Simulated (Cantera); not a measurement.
**Premixed flame**

A freely propagating, adiabatic, planar premixed flame of C2H6 : O2 : N2 = 1 : 4.4 : 13.2 (molar parts), equivalence ratio 0.80, unburnt at 350 K and 3.70 bar; mixture-averaged transport, grid criteria slope 0.08 and curve 0.16, no radiation.

Computed with Cantera and GRI-Mech 3.0 (53 species, 325 reactions). Burning velocities carry a grid error of a few per cent, more on coarse grids.

| z (mm) | T (K) | u (m/s) | x C2H6 | x O2 | x H2 | x HO2 | x H2O2 | x CH2 |
|---|---|---|---|---|---|---|---|---|
| -0.330 | 350 | 0.449 | 0.0537 | 0.236 | 0.000506 | 1.01e-7 | 1.93e-7 | <1e-8 |
| -0.220 | 352 | 0.452 | 0.0537 | 0.236 | 0.00134 | 7.53e-7 | 1.43e-6 | <1e-8 |
| -0.165 | 360 | 0.463 | 0.0535 | 0.235 | 0.00242 | 3.97e-6 | 7.12e-6 | <1e-8 |
| -0.110 | 425 | 0.549 | 0.0523 | 0.229 | 0.00462 | 3.94e-5 | 5.25e-5 | <1e-8 |
| -0.0550 | 849 | 1.12 | 0.0385 | 0.189 | 0.00808 | 0.000509 | 0.000266 | <1e-8 |
| -0.0275 | 1291 | 1.73 | 0.0177 | 0.145 | 0.00973 | 0.000646 | 0.000208 | 1.16e-6 |
| 0 | 1721 | 2.34 | 0.00125 | 0.0963 | 0.00941 | 0.000296 | 5.31e-6 | 2.84e-5 |
| 0.0275 | 1913 | 2.59 | 2.90e-6 | 0.0703 | 0.00631 | 5.39e-5 | 1.09e-6 | 8.36e-6 |
| 0.0550 | 1995 | 2.69 | <1e-8 | 0.0610 | 0.00481 | 2.88e-5 | 8.27e-7 | 4.45e-7 |
| 0.110 | 2094 | 2.80 | <1e-8 | 0.0544 | 0.00388 | 1.76e-5 | 6.07e-7 | <1e-8 |
| 0.220 | 2190 | 2.91 | <1e-8 | 0.0501 | 0.00261 | 9.65e-6 | 4.19e-7 | <1e-8 |
| 0.440 | 2256 | 2.99 | <1e-8 | 0.0477 | 0.00144 | 5.76e-6 | 3.12e-7 | <1e-8 |
| 0.879 | 2286 | 3.02 | <1e-8 | 0.0467 | 0.000893 | 4.65e-6 | 2.83e-7 | <1e-8 |
x: mole fraction of selected species; z is measured from the peak of heat release.

- laminar burning velocity: 44.8 cm/s
- thermal thickness: 0.110 mm
- peak x(H2): 0.0101
- peak x(HO2): 0.000674
- peak x(H2O2): 0.000292
- peak x(CH2): 2.99e-5
